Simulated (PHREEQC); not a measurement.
Consider water at 5 °C with 0.0013 mol Na2SO4 and 0.054 mol MgSO4 per kg of water. Closed to the air; pH follows from the charge balance.

Equilibrium calculation in PHREEQC: ion-association model, wateq4f.dat.

Problem. Give the saturation index SI = log(IAP/K) of Mirabilite (Na2SO4:10H2O), Brucite (Mg(OH)2), Epsomite (MgSO4:7H2O), before anything precipitates. Which could form?

Solution. Mirabilite -5.25; Brucite -5.85; Epsomite -1.52. All of them are undersaturated.

Away from 25 °C the constants follow the database's enthalpies or fits; those with neither stay at their 25 °C values.

A positive SI says that a solid can form, not how fast.
